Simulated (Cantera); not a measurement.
Cantera with NASA thermochemical tables; ideal gases at 1 bar, condensed phases pure. Values are per mole of reaction as written; species without (g) are pure solids or liquids, kept so even where they would boil at 1 bar. TiC, TiO: taken at fixed stoichiometry.

3 TiC + 11 O(g) → 3 CO2(g) + Ti3O5, with ΔH° = -5828.5 kJ and ΔS° = -1074.0 J/K at 300 K.

### Question
How far is the shortcut ΔG° ≈ ΔH°(300 K) − T·ΔS°(300 K) from the full temperature-dependent value at 1223, 1298, 1373, 1448, 1523, 1598, 1673, 1748 K?

### Answer
```tsv
T (K)	shortcut (kJ)	full (kJ)	difference (kJ)	difference in log10 K
1223	-4514.9	-4500.0	-14.9	0.64
1298	-4434.3	-4417.6	-16.7	0.67
1373	-4353.8	-4335.3	-18.5	0.70
1448	-4273.2	-4253.0	-20.2	0.73
1523	-4192.7	-4170.8	-21.9	0.75
1598	-4112.1	-4088.6	-23.6	0.77
1673	-4031.6	-4006.4	-25.1	0.78
1748	-3951.0	-3924.4	-26.6	0.80
```
The shortcut ignores the heat-capacity change of the reaction.
